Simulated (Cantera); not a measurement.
Standard-state values (1 bar) from the NASA 1993 polynomials, evaluated with Cantera. Values are per mole of reaction as written; species without (g) are pure solids or liquids, kept so even where they would boil at 1 bar. VO: taken at fixed stoichiometry.

Q: Between 1775 and 2000 K, where is each reaction favourable under standard conditions?
- 2 V2O4 + NH3(g) ⇌ 4 VO + 3 OH(g) + NO(g)

A: 
- 2 V2O4 + NH3(g) ⇌ 4 VO + 3 OH(g) + NO(g): ΔG° is 537 kJ at 1775 K and 455 kJ at 2000 K; it stays positive (K < 1). ΔH° is 1125 kJ and ΔS° 335 J/K at 2000 K.
